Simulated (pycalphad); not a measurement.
An equivalent pycalphad script:

```python
from pycalphad import Database, equilibrium, calculate, variables as v
import numpy as np
db = Database('COST507.tdb')
comps = ['TI', 'SI', 'VA']
phases = ['BCC_A2', 'DIAMOND_A4', 'HCP_A3', 'LIQUID', 'SI2TI', 'SI3TI5', 'SI4TI5', 'SITI', 'SITI3']
eq = equilibrium(db, comps, phases, {v.X('SI'): 0.059, v.T: np.arange(2600, 499, -75), v.P: 101325, v.N: 1}, output=['HM', 'SM'])
```

Source of the numbers: pycalphad with the COST 507 light-alloy database (1999); pressure 1 atm. The data set is of 1999 and partly superseded. Phase fractions are per mole of atoms. Kinetics are ignored, which matters at the lower temperatures.

Results at three of the temperatures:

```
T = 2150.00 K, P = 101325 Pa, N = 1 mol of atoms
G = -153168 J/mol, H = 68965 J/mol, S = 103.32 J/(mol K)  (SER reference)
chemical potentials (J/mol): Ti -142291, Si -326645
phase             fraction      x(Ti)      x(Si)
LIQUID              1.0000     0.9410     0.0590
```

```
T = 1775.00 K, P = 101325 Pa, N = 1 mol of atoms
G = -116081 J/mol, H = 47568 J/mol, S = 92.20 J/(mol K)  (SER reference)
chemical potentials (J/mol): Ti -105678, Si -281994
phase             fraction      x(Ti)      x(Si)
LIQUID              0.6445     0.9160     0.0840
BCC_A2              0.3555     0.9864     0.0136
```

```
T = 1625.00 K, P = 101325 Pa, N = 1 mol of atoms
G = -102755 J/mol, H = 36084 J/mol, S = 85.44 J/(mol K)  (SER reference)
chemical potentials (J/mol): Ti -93120, Si -256427
phase             fraction      x(Ti)      x(Si)
BCC_A2              0.8255     0.9555     0.0445
LIQUID              0.1745     0.8723     0.1277
```

Changes of the phase set, refined by bisection:

```csv
T (K),phases above,phases below
1834.9,LIQUID,BCC_A2 + LIQUID
1613.0,BCC_A2 + LIQUID,BCC_A2 + SI3TI5
1443.2,BCC_A2 + SI3TI5,BCC_A2 + SITI3
1139.4,BCC_A2 + SITI3,HCP_A3 + SITI3
```

Database names, with the compositions (at.%) that they take in these runs: SI3TI5: Ti 64 Si 36; SITI3: Ti 75 Si 25. BCC_A2 is bcc; HCP_A3 is hcp.
